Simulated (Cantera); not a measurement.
An adiabatic, constant-pressure homogeneous reactor starts with 4.00 % C2H4, 8.00 % O2, 88.0 % N2, at 1775 K and 10.0 bar.

Computed with Cantera and GRI-Mech 3.0 (53 species, 325 reactions). GRI-Mech 3.0 was tuned for natural gas; its chemistry of ethylene as a main component is partial and can be far from experiment.

Predict: time of steepest temperature rise; temperature at 2.00 s; equilibrium temperature; x(O2) at 2.00 s; x(OH) at 2.00 s; x(H) at 2.00 s.


| Property | Result |
|---|---|
| time of steepest temperature rise | 2.98 µs |
| temperature at 2.00 s | 2559 K |
| equilibrium temperature | 2559 K |
| x(O2) at 2.00 s | 3.88e-5 (gas-phase equilibrium 3.88e-5) |
| x(OH) at 2.00 s | 0.000837 (gas-phase equilibrium 0.000837) |
| x(H) at 2.00 s | 0.00152 (gas-phase equilibrium 0.00152) |
